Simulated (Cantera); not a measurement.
Cantera run:

```python
import numpy as np
import cantera as ct

gas_names = """
    C CCL CCLF3 CCL2 CCL2F2 CCL3 CCL3F CCL4 CF CF2 CF3 CF4 C2 C2CL2 C2CL4 C2CL6 C2F2 C2F4 C3 C4 C5 CL
    CLF CLF3 CL2 F F2
""".split()
cond_names = """
    C(gr)
""".split()


# ... load() reads the species with a 1 bar reference pressure and builds the phases ...
atoms = {
    'CCl4': {'C': 1, 'CL': 4},
    'F2': {'F': 2},
}
top_T = {'C(gr)': 4500}  # K; cautious upper limits of use, not melting points


# ... equilibrate(T, P, feed) seeds the gas with the atoms and calls Mixture.equilibrate('TP', solver="vcs", rtol=1e-11, max_steps=5000) ...
results = []
feed = {'CCl4': 1, 'F2': 0.49}  # mol
T = 2625  # K
P = 250  # Pa
mix = equilibrate(T, P, feed)
results.append((T, P, feed, dict(zip(mix.species_names, mix.species_moles))))
print(gas.report(threshold=0.001))
for i in range(1, mix.n_phases):
    print(f"{mix.phase(i).name:16s} {mix.phase_moles(i):12.5e} mol")
```

Output:

```
       temperature   2625 K
          pressure   250 Pa
           density   0.0003722 kg/m^3
  mean mol. weight   32.494 kg/kmol
   phase of matter   gas

                          1 kg             1 kmol
                     ---------------   ---------------
          enthalpy        5.1105e+06        1.6606e+08  J
   internal energy        4.4388e+06        1.4423e+08  J
           entropy            8240.3        2.6776e+05  J/K
    Gibbs function        -1.652e+07        -5.368e+08  J
 heat capacity c_p            658.99             21413  J/K
 heat capacity c_v            403.11             13098  J/K

                      mass frac. Y      mole frac. X     chem. pot. / RT
                     ---------------   ---------------   ---------------
                CF         0.0081103         0.0084985           -29.912
               CF2         0.0061999         0.0040285           -56.448
                C3         0.0014012         0.0012635           -10.132
                CL           0.87819           0.80496           -23.975
                 F           0.10563           0.18067           -26.535
     [  +22 minor]         0.0004629        0.00058482

C(gr)             9.15805e-01 mol
```

Equilibrium computed with Cantera from the NASA thermochemical tables; the gas is ideal and each condensed phase is pure.
